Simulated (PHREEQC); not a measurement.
PHREEQC input (ion-association model, wateq4f.dat):

```
SOLUTION 1
  temp 36
  units mol/kgw
  pH 7 charge
  As(5) 0.00073
  Na 0.00146
  S(6) 0.1428
  Zn 0.14
END
```

Output (species under 1e-10 mol/kgw left out):

```
Initial solution 1.

-----------------------------Solution composition------------------------------

	Elements           Molality       Moles

	As(5)             7.300e-04   7.300e-04
	Na                1.460e-03   1.460e-03
	S(6)              1.428e-01   1.428e-01
	Zn                1.400e-01   1.400e-01

----------------------------Description of solution----------------------------

                                       pH  =   2.856      Charge balance
                                       pe  =   4.000
                        Activity of water  =   0.997
                 Ionic strength (mol/kgw)  =   2.655e-01
                       Mass of water (kg)  =   1.000e+00
                 Total alkalinity (eq/kg)  =  -4.870e-03
                       Temperature (°C)  =  36.00
                  Electrical balance (eq)  =  -2.219e-11
 Percent error, 100*(Cat-|An|)/(Cat+|An|)  =  -0.00
                               Iterations  =   9
                                  Total H  = 1.110188e+02
                                  Total O  = 5.608034e+01

----------------------------Distribution of species----------------------------

                                               Log       Log       Log    mole V
   Species          Molality    Activity  Molality  Activity     Gamma  cm³/mol

   H+              1.776e-03   1.392e-03    -2.751    -2.856    -0.106      0.00
   H2O             5.551e+01   9.967e-01     1.744    -0.001     0.000     18.13
As(5)         7.300e-04
   H2AsO4-         6.024e-04   4.410e-04    -3.220    -3.356    -0.135     (0)
   H3AsO4          1.275e-04   1.355e-04    -3.894    -3.868     0.027     (0)
   HAsO4-2         7.994e-08   2.296e-08    -7.097    -7.639    -0.542     (0)
Na            1.460e-03
   Na+             1.371e-03   9.946e-04    -2.863    -3.002    -0.140     (0)
   NaSO4-          8.850e-05   6.416e-05    -4.053    -4.193    -0.140     (0)
S(6)          1.428e-01
   ZnSO4           5.574e-02   5.925e-02    -1.254    -1.227     0.027     (0)
   SO4-2           4.681e-02   1.203e-02    -1.330    -1.920    -0.590     (0)
   Zn(SO4)2-2      1.860e-02   5.342e-03    -1.730    -2.272    -0.542     (0)
   HSO4-           2.967e-03   2.092e-03    -2.528    -2.680    -0.152     (0)
   NaSO4-          8.850e-05   6.416e-05    -4.053    -4.193    -0.140     (0)
Zn            1.400e-01
   Zn+2            6.566e-02   1.936e-02    -1.183    -1.713    -0.530     (0)
   ZnSO4           5.574e-02   5.925e-02    -1.254    -1.227     0.027     (0)
   Zn(SO4)2-2      1.860e-02   5.342e-03    -1.730    -2.272    -0.542     (0)
   ZnOH+           4.642e-08   3.398e-08    -7.333    -7.469    -0.135     (0)

------------------------------Saturation indices-------------------------------

  Phase               SI** log IAP   log K(309 K,   1 atm)

  As2O5(cr)       -15.76     -7.73    8.03  As2O5
  Bianchite        -1.87     -3.64   -1.77  ZnSO4:6H2O
  Goslarite        -1.77     -3.64   -1.87  ZnSO4:7H2O
  H2(g)           -13.71    -16.91   -3.20  H2
  H2O(g)           -1.24     -0.00    1.24  H2O
  Mirabilite       -7.32     -7.94   -0.62  Na2SO4:10H2O
  O2(g)           -52.18    -55.14   -2.96  O2
  Thenardite       -7.73     -7.92   -0.19  Na2SO4
  Zincite(c)       -6.57      4.00   10.57  ZnO
  Zincosite        -6.14     -3.63    2.51  ZnSO4
  Zn(OH)2-a        -8.45      4.00   12.45  Zn(OH)2
  Zn(OH)2-b        -7.75      4.00   11.75  Zn(OH)2
  Zn(OH)2-c        -8.20      4.00   12.20  Zn(OH)2
  Zn(OH)2-e        -7.50      4.00   11.50  Zn(OH)2
  Zn(OH)2-g        -7.71      4.00   11.71  Zn(OH)2
  Zn2(OH)2SO4      -7.14      0.36    7.50  Zn2(OH)2SO4
  Zn3O(SO4)2      -20.67     -3.27   17.40  ZnO:2ZnSO4
  Zn4(OH)6SO4     -20.04      8.36   28.40  Zn4(OH)6SO4
  ZnMetal         -34.51     -9.71   24.80  Zn
  ZnO(a)           -7.31      4.00   11.31  ZnO
  ZnSO4:H2O        -2.79     -3.63   -0.85  ZnSO4:H2O

**For a gas, SI = log10(fugacity). Fugacity = pressure * phi / 1 atm.
  For ideal gases, phi = 1.
```

No solid was allowed to form. Away from 25 °C the constants follow the database's enthalpies or fits; those with neither stay at their 25 °C values. The database has no arsenate complexes of Zn. Rows of some solids may be left out of the saturation table. The pe isn't typed and stays at its default of 4, so the indices of metals, sulfur and redox gases mean little. Solids whose constants lack an enthalpy keep their 25 °C log K in the table.
